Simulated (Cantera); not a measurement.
Charge: 1 mol CH₃Cl, 0.23 mol F₂, at 3050 K and 32000 Pa.

Cantera equilibrium calculation (NASA polynomials, part measured and part estimated; ideal gas, pure solids and liquids). Candidate condensed phases: C, C₆H₆, C₇H₈, C₈H₁₈; 118 gas species. The tables' values for CCl are old estimates; treat these amounts as uncertain. Equilibrium is a limit: real reactors are often held back by kinetics, nucleation or transport.

Base state: HCl 0.267, H₂ 0.253, HF 0.176, H 0.163, Cl 0.117, C₂H₂ (acetylene) 0.0182, C₂H 0.00216, C₃ 0.00165 (mole fractions); condensed: C(graphite).

**Question.** What changes in the equilibrium state with this change: CH₃Cl replaced by CHF₃?

**Answer.** 
| species | before | after |
|---|---|---|
| F | 0.000768 | 0.376 |
| HF | 0.176 | 0.353 |
| CF₂ | 8.95e-7 | 0.215 |
| HCl | 0.267 | 0 |
| H₂ | 0.253 | 4.24e-6 |
| Cl | 0.117 | 0 |
| C₂H₂ (acetylene) | 0.0182 | 3.04e-7 |
| CF | 9.83e-5 | 0.0482 |
| H | 0.163 | 0.000669 |
| CF₃ | <1e-9 | 0.00305 |
| CF₄ | <1e-9 | 0.00156 |
| C₂HCl | 0.000454 | 0 |
| C₂F₂ | <1e-9 | 0.000139 |
| C₄H₂ | 0.000544 | 9.11e-9 |
| C(graphite), mol | 0.870 | 0.225 |
Gases not in the tables: C₂F₆ and larger saturated fluorocarbons.
